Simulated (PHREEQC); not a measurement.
0.14 g of hydrous ferric oxide (600 m²/g; 0.2 weak and 0.005 strong sites per Fe, Dzombak-Morel constants, diffuse double layer) in 1 kg of water with 0.005 mol/kgw of an inert sodium salt and 0.00024 mol/kgw MgCl2 and 8.9e-05 mol/kgw Na2SO4, at 25 °C; the pH is set by adding NaOH or the inert anion's acid. Oxygen is held at 0.21 atm. CO2 from the air is kept out. Precipitation was switched off in this run.

Base run: PHREEQC, ion-association model, wateq4f.dat. Each further column changes one thing. The table gives S sorbed (%).

```
pH    base  no electrostatic term (-no_edl)  background salt from 0.005 to 0.0005 mol/kgw  oxide from 0.14 to 0.7 g/kgw  4.4e-05 mol/kgw CaCl2 added
----  ----  -------------------------------  --------------------------------------------  ----------------------------  ---------------------------
3     99.7                              0.1                                          99.9                         100.0                         99.7
3.5   99.6                              0.1                                          99.9                         100.0                         99.6
4.5   96.3                              0.1                                          98.3                         100.0                          [?]
5     87.8                              0.1                                          91.9                          99.8                         87.7
5.5   70.8                              0.1                                          75.9                           [?]                         70.7
6.5   25.5                              0.1                                           [?]                          73.6                         25.4
7      8.6                              0.1                                          10.4                          33.8                          8.6
7.5    1.7                              0.1                                           2.1                           [?]                          1.8
8.5    0.2                              0.1                                           0.2                           0.3                          0.2
9      0.1                              0.0                                           0.1                           0.0                          0.1
9.5    0.0                              0.0                                           0.0                           0.0                          0.0
10.5   0.0                              0.0                                           0.0                           0.0                          0.0
11     0.0                              0.0                                           0.0                           0.0                          0.0
```

### Question
Complete the blanks.

### Answer

- 4.5, 4.4e-05 mol/kgw CaCl2 added: 96.2
- 5.5, oxide from 0.14 to 0.7 g/kgw: 99.0
- 6.5, background salt from 0.005 to 0.0005 mol/kgw: 29.1
- 7.5, oxide from 0.14 to 0.7 g/kgw: 7.9

In at least one series the solution becomes supersaturated in solids that the run did not let form, among them Brucite. The oxide is taken as insoluble; below pH 4 it would dissolve.
